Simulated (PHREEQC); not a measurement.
PHREEQC input (ion-association model, phreeqc.dat):

```
SOLUTION 1
  temp 25
  units mol/kgw
  pH 7 charge
  Na 0.014525
  Al 0.000525
END
```

Output (species under 1e-08 mol/kgw left out):

```
Initial solution 1.

-----------------------------Solution composition------------------------------

	Elements           Molality       Moles

	Al                5.250e-04   5.250e-04
	Na                1.452e-02   1.452e-02

----------------------------Description of solution----------------------------

                                       pH  =  12.087      Charge balance
                                       pe  =   4.000
    Specific Conductance (µS/cm,  25°C)  = 3217
                        Density (g/cm³)  =   0.99774
                               Volume (L)  =   1.00289
                        Activity of water  =   1.000
                 Ionic strength (mol/kgw)  =   1.453e-02
                       Mass of water (kg)  =   1.000e+00
                 Total alkalinity (eq/kg)  =   1.610e-02
                       Temperature (°C)  =  25.00
                  Electrical balance (eq)  =  -8.639e-16
 Percent error, 100*(Cat-|An|)/(Cat+|An|)  =  -0.00
                               Iterations  =  12
                                  Total H  = 1.110285e+02
                                  Total O  = 5.552232e+01

----------------------------Distribution of species----------------------------

                                               Log       Log       Log    mole V
   Species          Molality    Activity  Molality  Activity     Gamma  cm³/mol

   OH-             1.400e-02   1.236e-02    -1.854    -1.908    -0.054     -4.01
   H2O             5.551e+01   9.995e-01     1.744    -0.000     0.000     18.07
Al            5.250e-04
   Al(OH)4-        5.250e-04   4.656e-04    -3.280    -3.332    -0.052     (0)
Na            1.452e-02
   Na+             1.452e-02   1.289e-02    -1.838    -1.890    -0.052     -1.35

------------------------------Saturation indices-------------------------------

  Phase               SI** log IAP   log K(298 K,   1 atm)

  Al(OH)3(a)       -3.55      7.25   10.80  Al(OH)3
  Gibbsite         -0.86      7.25    8.11  Al(OH)3
  H2(g)           -32.22    -35.32   -3.10  H2
  H2O(g)           -1.50     -0.00    1.50  H2O
  O2(g)           -18.84    -21.73   -2.89  O2

**For a gas, SI = log10(fugacity). Fugacity = pressure * phi / 1 atm.
  For ideal gases, phi = 1.
```

Precipitation was switched off in this run. Complexes and solids missing from the database can't appear. Rows of some solids may be left out of the saturation table. The pe isn't typed and stays at its default of 4, so the indices of metals, sulfur and redox gases mean little.
